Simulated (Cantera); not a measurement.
Predominance diagram of Fe at 1575 K against the partial pressures of O₂ and SO₂ (log10, bar). Source: NASA polynomial tables (part measured, part estimated), evaluated in Cantera. Candidates: Fe(γ), FeO(s), FeS(l), Fe₂O₃(s), Fe₃O₄(s). Only these pure phases compete in this equilibrium. FeO, FeS: taken at fixed stoichiometry.

Q: Which phase is stable at these pairs, and which metal-bearing vapour leads over it? (-12.3, -6.5); (-10.8, -11.7); (-3.1, -10.4); (-12.3, -11.7); (-7.7, -6.5); (-13.8, -7.8); (-1.5, -11.7)

A: 
```csv
log p(O₂),log p(SO₂),phase,chief vapour,log p (bar)
-12.3,-6.5,Fe(γ),Fe,-6.2
-10.8,-11.7,FeO(s),Fe,-6.4
-3.1,-10.4,Fe₃O₄(s),FeO,-9.4
-12.3,-11.7,Fe(γ),Fe,-6.2
-7.7,-6.5,FeO(s),Fe,-8.0
-13.8,-7.8,FeS(l),Fe,-6.2
-1.5,-11.7,Fe₂O₃(s),FeO,-9.7
```
